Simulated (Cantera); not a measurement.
Predominance diagram of Mg at 327 °C against the partial pressures of O2 and CO2 (log10, bar). Cantera with NASA thermochemical tables; ideal gases at 1 bar, condensed phases pure. Candidates: Mg(s), MgCO3(s), MgO(s). Only these pure phases compete in this equilibrium. 

```
log p(CO2) \ log p(O2)
        columns: -72, -66.5, -60.9, -55.4, -49.8, -44.3, -38.8, -33.2, -27.7, -22.2, -16.6, -11.1, -5.5, 0
      1  A A A A A A A B B B B B B B
   -2.4  A A A A A A A C C C C C C C
   -5.9  A A A A A A C C C C C C C C
   -9.3  A A A A A A C C C C C C C C
  -12.8  A A A A A C C C C C C C C C
  -16.2  A A A A C C C C C C C C C C
  -19.7  A A A A C C C C C C C C C C
  -23.1  A A A C C C C C C C C C C C
  -26.6  A A C C C C C C C C C C C C
    -30  A A C C C C C C C C C C C C
```

A: out of reach (another gas would pass 10 bar, or a non-metal would condense); B: MgCO3(s); C: MgO(s).
